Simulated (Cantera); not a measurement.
Cantera run:

```python
import numpy as np
import cantera as ct

gas_names = """
    C CCL CCLF3 CCL2 CCL2F2 CCL3 CCL3F CCL4 CF CF2 CF3 CF4 CH CHCL CHCLF2 CHCL2F CHCL3 CHF3 CH2 CH2CLF
    CH2CL2 CH2F2 CH3 CH3CL CH3F CH4 C2 C2CL2 C2CL4 C2CL6 C2F2 C2F4 C2H C2HCL C2HF C2H2,acetylene
    C2H2,vinylidene C2H3,vinyl C2H4 C2H5 C2H6 C3 C3H3,propargyl C3H4,allene C3H4,propyne C3H4,cyclo-
    C3H5,allyl C3H6,propylene C3H6,cyclo- C3H7,n-propyl C3H7,i-propyl C3H8 C4 C4H2 C4H4,1,3-cyclo-
    C4H6,butadiene C4H6,2-butyne C4H6,cyclo- C4H8,1-butene C4H8,cis2-buten C4H8,tr2-butene
    C4H8,isobutene C4H8,cyclo- C4H9,n-butyl C4H9,i-butyl C4H9,s-butyl C4H9,t-butyl C4H10,isobutane
    C4H10,n-butane C5 C5H6,1,3cyclo- C5H8,cyclo- C5H10,1-pentene C5H10,cyclo- C5H11,pentyl
    C5H11,t-pentyl C5H12,n-pentane C5H12,i-pentane CH3C(CH3)2CH3 C6H2 C6H5,phenyl C6H6 C6H10,cyclo-
    C6H12,1-hexene C6H12,cyclo- C6H13,n-hexyl C7H7,benzyl C7H8 C7H14,1-heptene C7H15,n-heptyl
    C7H16,n-heptane C8H8,styrene C8H10,ethylbenz C8H16,1-octene C8H17,n-octyl C8H18,isooctane
    C8H18,n-octane C9H19,n-nonyl C10H8,naphthale C10H21,n-decyl C12H9,o-bipheny C12H10,bipheny CL CLF
    CLF3 CL2 F F2 H HCL HF H2 H2F2 H3F3 H4F4 H5F5 H6F6 H7F7 Si SiC SiC2 SiC4H12 SiCL SiCL2 SiCL3 SiCL4
    SiF SiF2 SiF3 SiF4 SiH SiHCL3 SiHF3 SiH2 SiH2CL2 SiH2F2 SiH3 SiH3CL SiH3F SiH4 Si2 Si2C Si3
""".split()
cond_names = """
    C(gr) C6H6(L) C7H8(L) C8H18(L),n-octa Si(cr) Si(L) SiC(b)
""".split()


def load(file, names, dense=False):
    # The tables refer to 1 bar. Condensed volumes are neglected.
    table = {s.name: s for s in ct.Species.list_from_file(file)}
    out = []
    for n in names:
        d = dict(table[n].input_data)
        d["thermo"] = dict(d["thermo"], **{"reference-pressure": 1e5})
        if dense:
            d["equation-of-state"] = {"model": "constant-volume", "density": "1e6 g/cm^3"}
        out.append(ct.Species.from_dict(d))
    return out


gas = ct.Solution(thermo="ideal-gas", species=load("nasa_gas.yaml", gas_names))
cond = {s.name: ct.Solution(thermo="fixed-stoichiometry", species=[s], name=s.name)
        for s in load("nasa_condensed.yaml", cond_names, dense=True)}
atoms = {
    'CCl4': {'C': 1, 'CL': 4},
    'Si': {'Si': 1},
    'HF': {'H': 1, 'F': 1},
}
top_T = {'C(gr)': 4500, 'SiC(b)': 3050}  # K; cautious upper limits of use, not melting points


def equilibrate(T, P, feed):
    n = {}
    for name, mol in feed.items():
        for a, k in atoms[name].items():
            n[a] = n.get(a, 0.0) + k * mol
    gas.TPX = T, P, n
    mass = sum(n.values()) * gas.mean_molecular_weight
    gas.equilibrate("TP")
    valid = [c for c in cond.values() if c.min_temp <= T <= top_T.get(c.name, c.max_temp)]
    mix = ct.Mixture([(gas, mass / gas.mean_molecular_weight)] + [(c, 0.0) for c in valid])
    mix.T, mix.P = T, P
    mix.equilibrate("TP", solver="vcs", rtol=1e-11, max_steps=5000)
    return mix


results = []
feed = {'CCl4': 1, 'Si': 0.17, 'HF': 0.052}  # mol
P = 1000  # Pa
for T in [3023, 3073, 3123, 3173, 3223, 3273, 3323, 3373]:
    mix = equilibrate(T, P, feed)
    results.append((T, P, feed, dict(zip(mix.species_names, mix.species_moles))))
    x = sorted(zip(gas.X, gas.species_names), reverse=True)
    print(f"T = {T:g} K  P = {P:g} Pa  gas = {mix.phase_moles(0):.4g} mol")
    print("   x: " + "  ".join(f"{s} {v:.3e}" for v, s in x if v > 0.0001))
    print("   condensed (mol): " + ("  ".join(f"{mix.phase(i).name} {mix.phase_moles(i):.4g}"
          for i in range(1, mix.n_phases) if mix.phase_moles(i) > 1e-12) or "none"))
```

It prints:

```
T = 3023 K  P = 1000 Pa  gas = 4.438 mol
   x: CL 8.947e-01  C3 3.979e-02  Si 1.668e-02  SiC2 1.470e-02  H 6.993e-03  C 6.298e-03  C2 4.060e-03  F 3.681e-03  HCL 3.207e-03  SiF 2.898e-03  SiF2 1.567e-03  SiCL 1.445e-03  HF 1.391e-03  SiCL2 8.619e-04  C5 7.804e-04  CF 4.465e-04  C4 1.435e-04
   condensed (mol): C(gr) 0.2524
T = 3073 K  P = 1000 Pa  gas = 4.545 mol
   x: CL 8.752e-01  C3 5.414e-02  Si 1.731e-02  SiC2 1.458e-02  C 9.315e-03  H 7.524e-03  C2 5.980e-03  F 4.590e-03  SiF 2.602e-03  HCL 2.514e-03  HF 1.269e-03  SiF2 1.149e-03  SiCL 1.141e-03  C5 1.071e-03  CF 5.743e-04  SiCL2 4.834e-04  C4 2.094e-04
   condensed (mol): none
T = 3123 K  P = 1000 Pa  gas = 4.57 mol
   x: CL 8.713e-01  C3 5.351e-02  Si 1.960e-02  SiC2 1.285e-02  C 1.227e-02  H 8.113e-03  C2 7.076e-03  F 5.427e-03  SiF 2.444e-03  HCL 2.029e-03  HF 1.114e-03  SiCL 1.008e-03  C5 8.680e-04  SiF2 8.477e-04  CF 6.311e-04  SiCL2 3.121e-04  C4 1.997e-04
   condensed (mol): none
T = 3173 K  P = 1000 Pa  gas = 4.597 mol
   x: CL 8.671e-01  C3 5.246e-02  Si 2.180e-02  C 1.599e-02  SiC2 1.116e-02  H 8.625e-03  C2 8.282e-03  F 6.242e-03  SiF 2.218e-03  HCL 1.628e-03  HF 9.487e-04  SiCL 8.813e-04  C5 6.988e-04  CF 6.741e-04  SiF2 5.953e-04  SiCL2 2.011e-04  C4 1.887e-04
   condensed (mol): none
T = 3223 K  P = 1000 Pa  gas = 4.625 mol
   x: CL 8.623e-01  C3 5.095e-02  Si 2.386e-02  C 2.058e-02  C2 9.583e-03  SiC2 9.535e-03  H 9.058e-03  F 6.990e-03  SiF 1.949e-03  HCL 1.300e-03  HF 7.857e-04  SiCL 7.629e-04  CF 7.003e-04  C5 5.570e-04  SiF2 3.988e-04  C4 1.763e-04  SiCL2 1.295e-04  SiC 1.033e-04
   condensed (mol): none
T = 3273 K  P = 1000 Pa  gas = 4.655 mol
   x: CL 8.572e-01  C3 4.892e-02  C 2.619e-02  Si 2.571e-02  C2 1.095e-02  H 9.412e-03  SiC2 8.024e-03  F 7.640e-03  SiF 1.662e-03  HCL 1.036e-03  CF 7.089e-04  SiCL 6.546e-04  HF 6.351e-04  C5 4.383e-04  SiF2 2.562e-04  C4 1.625e-04  SiC 1.095e-04
   condensed (mol): none
T = 3323 K  P = 1000 Pa  gas = 4.688 mol
   x: CL 8.515e-01  C3 4.635e-02  C 3.293e-02  Si 2.733e-02  C2 1.234e-02  H 9.689e-03  F 8.180e-03  SiC2 6.647e-03  SiF 1.383e-03  HCL 8.229e-04  CF 7.010e-04  SiCL 5.574e-04  HF 5.032e-04  C5 3.392e-04  SiF2 1.590e-04  C4 1.473e-04  SiC 1.139e-04
   condensed (mol): none
T = 3373 K  P = 1000 Pa  gas = 4.724 mol
   x: CL 8.454e-01  C3 4.324e-02  C 4.090e-02  Si 2.871e-02  C2 1.370e-02  H 9.895e-03  F 8.611e-03  SiC2 5.419e-03  SiF 1.129e-03  CF 6.792e-04  HCL 6.531e-04  SiCL 4.715e-04  HF 3.928e-04  C5 2.571e-04  C4 1.310e-04  SiC 1.165e-04
   condensed (mol): none
```

Equilibrium computed with Cantera from the NASA thermochemical tables; the gas is ideal and each condensed phase is pure. The tables' values for SiF, SiF2, SiCl, CCl, SiF3 are old estimates; treat these amounts as uncertain.
